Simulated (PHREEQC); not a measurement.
PHREEQC input (ion-association model, wateq4f.dat):

```
SOLUTION 1
  temp 25
  units mol/kgw
  pH 7 charge
  Cl 0.0997
  N(-3) 0.095
  K 0.0787
END
```

Output:

```
Initial solution 1.

-----------------------------Solution composition------------------------------

	Elements           Molality       Moles

	Cl                9.970e-02   9.970e-02
	K                 7.870e-02   7.870e-02
	N(-3)             9.500e-02   9.500e-02

----------------------------Description of solution----------------------------

                                       pH  =   9.896      Charge balance
                                       pe  =   4.000
                        Activity of water  =   0.995
                 Ionic strength (mol/kgw)  =   9.980e-02
                       Mass of water (kg)  =   1.000e+00
                 Total alkalinity (eq/kg)  =   7.400e-02
                       Temperature (°C)  =  25.00
                  Electrical balance (eq)  =   1.027e-15
 Percent error, 100*(Cat-|An|)/(Cat+|An|)  =   0.00
                               Iterations  =   7
                                  Total H  = 1.113186e+02
                                  Total O  = 5.550632e+01

----------------------------Distribution of species----------------------------

                                               Log       Log       Log    mole V
   Species          Molality    Activity  Molality  Activity     Gamma  cm³/mol

   OH-             1.029e-04   7.837e-05    -3.988    -4.106    -0.118     (0)
   H+              1.540e-10   1.272e-10    -9.812    -9.896    -0.083      0.00
   H2O             5.551e+01   9.954e-01     1.744    -0.002     0.000     18.07
Cl            9.970e-02
   Cl-             9.970e-02   7.621e-02    -1.001    -1.118    -0.117     (0)
H(0)          2.237e-31
   H2              1.119e-31   1.145e-31   -30.951   -30.941     0.010     (0)
K             7.870e-02
   K+              7.870e-02   6.016e-02    -1.104    -1.221    -0.117     (0)
N(-3)         9.500e-02
   NH3             7.390e-02   7.390e-02    -1.131    -1.131     0.000     (0)
   NH4+            2.110e-02   1.649e-02    -1.676    -1.783    -0.107     (0)
O(0)          6.162e-31
   O2              3.081e-31   3.153e-31   -30.511   -30.501     0.010     (0)

------------------------------Saturation indices-------------------------------

  Phase               SI** log IAP   log K(298 K,   1 atm)

  H2(g)           -27.79    -30.94   -3.15  H2
  H2O(g)           -1.51     -0.00    1.51  H2O
  NH3(g)           -2.90     -1.13    1.77  NH3
  O2(g)           -27.61    -30.50   -2.89  O2

**For a gas, SI = log10(fugacity). Fugacity = pressure * phi / 1 atm.
  For ideal gases, phi = 1.
```

No solid was allowed to form. Species that the database lacks are ignored. Rows of some solids may be left out of the saturation table. The pe isn't typed and stays at its default of 4, so the indices of metals, sulfur and redox gases mean little.
